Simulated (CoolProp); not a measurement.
The fluid at 410.94 K and 0.553 MPa flows at 0.62 m/s in a round tube of 1 mm bore and 1.5 µm roughness, fully developed (64/Re and Nu = 3.66 if laminar; Colebrook and Gnielinski if turbulent). The same conditions are run with several fluids, on thermodynamics alone (safety and materials aside).

Model: reference Helmholtz-energy equation of state of each fluid (ammonia: Gao 2020; CHF3 (R23): Penoncello 2003; c-C4F8 (RC318): Platzer 1990; C3F8 (R218): Lemmon 2006; methane: Setzmann 1991), in CoolProp. The equations of Platzer and Polt are older, rougher fits.

```tsv
fluid	Reynolds number	Darcy friction factor	pressure drop (Pa/m)	heat-transfer coefficient (W/(m² K))	mass flow (kg/h)
ammonia	121	…	285	144	0.00492
CHF3 (R23)	356	0.180	396	…	0.0201
c-C4F8 (RC318)	1320	0.0483	319	74.0	…
C3F8 (R218)	1140	0.0561	341	81.9	0.0554
methane	110	0.580	290	191	0.00456
```

Problem. Some entries are withheld; supply them.

Solution. 
- ammonia, Darcy friction factor: 0.529
- CHF3 (R23), heat-transfer coefficient (W/(m² K)): 73.8
- c-C4F8 (RC318), mass flow (kg/h): 0.0601

Transport values come from each fluid's own correlations; those of c-C4F8 (RC318), C3F8 (R218) are estimates that may be off by 10 % or more.
